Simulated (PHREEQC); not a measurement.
Consider water at 80 °C with 0.03 mol Pb(NO3)2, 7.2e-05 mol KBr and 0.00091 mol Cu(NO3)2 per kg of water. It is in equilibrium with CO2 at log p = -3.5 (atm). Otherwise closed; pH follows from the charge balance.

Model: ion-association model, wateq4f.dat, run in PHREEQC.

Q: Give the saturation index SI = log(IAP/K) of Pb(OH)2 (Pb(OH)2), Cu2(OH)3NO3 (Cu2(OH)3NO3), Tenorite (CuO), Cu(OH)2 (Cu(OH)2), Litharge (PbO), before anything precipitates. Which could form?

A: Pb(OH)2 +0.62; Cu2(OH)3NO3 -1.66; Tenorite -0.08; Cu(OH)2 -1.10; Litharge -3.67. Supersaturated: Pb(OH)2. (pH 4.63.)

At this temperature some constants are extrapolated from 25 °C, and those without enthalpy data are left unchanged.
